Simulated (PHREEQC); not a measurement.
Part of a PHREEQC output (ion-association model, phreeqc.dat) (species under 1e-09 mol/kgw left out):

```
Initial solution 1.

-----------------------------Solution composition------------------------------

	Elements           Molality       Moles

	Br                2.600e-03   2.600e-03
	K                 2.800e-02   2.800e-02
	Mg                5.400e-03   5.400e-03
	N(5)              1.080e-02   1.080e-02
	Na                2.600e-03   2.600e-03
	S(6)              1.400e-02   1.400e-02

----------------------------Description of solution----------------------------

                                       pH  =   6.977      Charge balance
                                       pe  =   4.000
    Specific Conductance (µS/cm,  25°C)  = 4324
                        Density (g/cm³)  =   0.99977
                               Volume (L)  =   1.00374
                        Activity of water  =   0.999
                 Ionic strength (mol/kgw)  =   5.097e-02
                       Mass of water (kg)  =   1.000e+00
                 Total alkalinity (eq/kg)  =   2.096e-16
                       Temperature (°C)  =  25.00
                  Electrical balance (eq)  =  -3.837e-11
 Percent error, 100*(Cat-|An|)/(Cat+|An|)  =  -0.00
                               Iterations  =   4
                                  Total H  = 1.110124e+02
                                  Total O  = 5.559462e+01

----------------------------Distribution of species----------------------------

                                               Log       Log       Log    mole V
   Species          Molality    Activity  Molality  Activity     Gamma  cm³/mol

   H+              1.235e-07   1.054e-07    -6.908    -6.977    -0.069      0.00
   OH-             1.184e-07   9.596e-08    -6.927    -7.018    -0.091     -3.87
   H2O             5.551e+01   9.990e-01     1.744    -0.000     0.000     18.07
Br            2.600e-03
   Br-             2.600e-03   2.093e-03    -2.585    -2.679    -0.094     24.74
K             2.800e-02
   K+              2.705e-02   2.196e-02    -1.568    -1.658    -0.091      9.17
   KSO4-           9.450e-04   7.820e-04    -3.025    -3.107    -0.082     34.29
Mg            5.400e-03
   Mg+2            3.448e-03   1.662e-03    -2.462    -2.779    -0.317    -21.31
   MgSO4           1.952e-03   1.975e-03    -2.710    -2.704     0.005      5.84
   MgOH+           6.841e-08   5.721e-08    -7.165    -7.243    -0.078     (0)
N(5)          1.080e-02
   NO3-            1.080e-02   8.694e-03    -1.967    -2.061    -0.094     29.68
Na            2.600e-03
   Na+             2.536e-03   2.089e-03    -2.596    -2.680    -0.084     -1.21
   NaSO4-          6.412e-05   5.306e-05    -4.193    -4.275    -0.082     15.47
S(6)          1.400e-02
   SO4-2           1.104e-02   5.069e-03    -1.957    -2.295    -0.338     15.25
   MgSO4           1.952e-03   1.975e-03    -2.710    -2.704     0.005      5.84
   KSO4-           9.450e-04   7.820e-04    -3.025    -3.107    -0.082     34.29
   NaSO4-          6.412e-05   5.306e-05    -4.193    -4.275    -0.082     15.47
   HSO4-           6.332e-08   5.193e-08    -7.198    -7.285    -0.086     40.46

------------------------------Saturation indices-------------------------------

  Phase               SI** log IAP   log K(298 K,   1 atm)

  H2(g)           -22.00    -25.10   -3.10  H2
  H2O(g)           -1.50     -0.00    1.50  H2O
  O2(g)           -39.28    -42.17   -2.89  O2

**For a gas, SI = log10(fugacity). Fugacity = pressure * phi / 1 atm.
  For ideal gases, phi = 1.
```

What share of the K does its main species hold, and what mean charge does dissolved K carry?

K+ holds 97 % of the K; over all its species the charge per K is 0.93.

Precipitation was switched off in this run. Rows of some solids may be left out of the saturation table. The pe isn't typed and stays at its default of 4, so the indices of metals, sulfur and redox gases mean little.
